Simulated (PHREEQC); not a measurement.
## Alkaline etch or developer with polishing slurry liquid: speciation

Solution A (0.0029 mol NaOH and 0.0011 mol Na2SiO3 per kg of water) is mixed with solution B (0.016 mol HNO3 and 0.46 mol KNO3 per kg of water) at 25 °C; shares are by mass of water, 1 kg in all. Oxygen is held at 0.21 atm. CO2 from the air is kept out. No solid was allowed to form.

The series has 11 steps of share of solution B, from 0 to 1.

The numbers come from PHREEQC with the ion-association model, phreeqc.dat.

Between which two steps does the pH jump most, and from what to what?

Between share of solution B = 0.2 and 0.3: from 10.20 to 3.00.

Along this series the solution becomes supersaturated in solids that the run did not let form, among them Quartz.
